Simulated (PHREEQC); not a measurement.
Part of a PHREEQC output (ion-association model, wateq4f.dat) (species under 1e-09 mol/kgw left out):

```
Initial solution 1.

-----------------------------Solution composition------------------------------

	Elements           Molality       Moles

	Fe(2)             1.900e-03   1.900e-03
	Ni                2.700e-01   2.700e-01
	S(6)              2.719e-01   2.719e-01

----------------------------Description of solution----------------------------

                                       pH  =   5.669      Charge balance
                                       pe  =   4.000
                        Activity of water  =   0.993
                 Ionic strength (mol/kgw)  =   4.651e-01
                       Mass of water (kg)  =   1.000e+00
                 Total alkalinity (eq/kg)  =  -1.722e-14
                       Temperature (°C)  =  53.00
                  Electrical balance (eq)  =  -1.423e-11
 Percent error, 100*(Cat-|An|)/(Cat+|An|)  =  -0.00
                               Iterations  =   8
                                  Total H  = 1.110125e+02
                                  Total O  = 5.659383e+01

----------------------------Distribution of species----------------------------

                                               Log       Log       Log    mole V
   Species          Molality    Activity  Molality  Activity     Gamma  cm³/mol

   H+              2.827e-06   2.142e-06    -5.549    -5.669    -0.120      0.00
   OH-             4.686e-08   2.927e-08    -7.329    -7.534    -0.204     (0)
   H2O             5.551e+01   9.934e-01     1.744    -0.003     0.000     18.26
Fe(2)         1.900e-03
   FeSO4           1.105e-03   1.230e-03    -2.956    -2.910     0.047     (0)
   Fe+2            7.943e-04   1.902e-04    -3.100    -3.721    -0.621     (0)
   FeOH+           2.804e-07   1.888e-07    -6.552    -6.724    -0.172     (0)
   FeHSO4+         2.954e-08   2.125e-08    -7.530    -7.673    -0.143     (0)
Ni            2.700e-01
   NiSO4           1.539e-01   1.713e-01    -0.813    -0.766     0.047     (0)
   Ni+2            1.155e-01   3.093e-02    -0.937    -1.510    -0.572     (0)
   Ni(SO4)2-2      6.278e-04   1.681e-04    -3.202    -3.774    -0.572     (0)
   NiOH+           1.664e-05   1.197e-05    -4.779    -4.922    -0.143     (0)
S(6)          2.719e-01
   NiSO4           1.539e-01   1.713e-01    -0.813    -0.766     0.047     (0)
   SO4-2           1.157e-01   2.279e-02    -0.937    -1.642    -0.706     (0)
   FeSO4           1.105e-03   1.230e-03    -2.956    -2.910     0.047     (0)
   Ni(SO4)2-2      6.278e-04   1.681e-04    -3.202    -3.774    -0.572     (0)
   HSO4-           1.411e-05   9.295e-06    -4.850    -5.032    -0.181     (0)
   FeHSO4+         2.954e-08   2.125e-08    -7.530    -7.673    -0.143     (0)

------------------------------Saturation indices-------------------------------

  Phase               SI** log IAP   log K(326 K,   1 atm)

  Bunsenite        -1.12      9.83   10.94  NiO
  H2(g)           -19.34    -22.60   -3.26  H2
  H2O(g)           -0.85     -0.00    0.85  H2O
  Melanterite      -3.46     -5.38   -1.93  FeSO4:7H2O
  Morenosite       -1.00     -3.17   -2.17  NiSO4:7H2O
  Ni(OH)2          -2.89      9.82   12.72  Ni(OH)2
  Ni4(OH)6SO4      -5.68     26.32   32.00  Ni4(OH)6SO4
  O2(g)           -35.89    -38.93   -3.04  O2
  Retgersite       -1.20     -3.17   -1.97  NiSO4:6H2O

**For a gas, SI = log10(fugacity). Fugacity = pressure * phi / 1 atm.
  For ideal gases, phi = 1.
```

**Question.** What share of the Fe does its main species hold, and what mean charge does dissolved Fe carry?

**Answer.** FeSO4 holds 58 % of the Fe; over all its species the charge per Fe is 0.84.

No solid was allowed to form. In wateq4f.dat the enthalpy of Ni(OH)2 has the wrong sign, so its saturation index can't be trusted away from 25 °C. Constants without temperature data keep their 25 °C values here. Rows of some solids may be left out of the saturation table. The pe isn't typed and stays at its default of 4, so the indices of metals, sulfur and redox gases mean little. Solids whose constants lack an enthalpy keep their 25 °C log K in the table.
